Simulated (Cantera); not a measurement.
Mixture: CH3OH : O2 : N2 = 1 : 2.17 : 7.17 (molar parts), at 1500 Torr, adiabatic and at constant volume. Ignition delay is the time to a rise of 400 K.

Cantera simulation using GRI-Mech 3.0 (53 species, 325 reactions); the numbers are that mechanism's predictions, not measurements. GRI-Mech 3.0 was tuned for natural gas; its chemistry of methanol as a main component is partial and can be far from experiment.

Task: At T0 = 1675 K, what is the delay, and which 8 reactions control it most (d ln τ / d ln k, from doubling and halving each rate constant)?

Result: The delay is 27.6 µs.
```csv
reaction,d ln τ / d ln k,faster rate
CH3 + OH (+M) <=> CH3OH (+M),-0.22,shortens it
2 OH (+M) <=> H2O2 (+M),-0.21,shortens it
CH2(S) + H2O (+M) <=> CH3OH (+M),-0.18,shortens it
CH2O + HO2 <=> H2O2 + HCO,-0.17,shortens it
H + O2 <=> O + OH,-0.15,shortens it
CH3OH + OH <=> CH3O + H2O,-0.14,shortens it
H2O2 + OH <=> H2O + HO2,0.10,lengthens it
CH3OH + H <=> CH2OH + H2,0.08,lengthens it
```
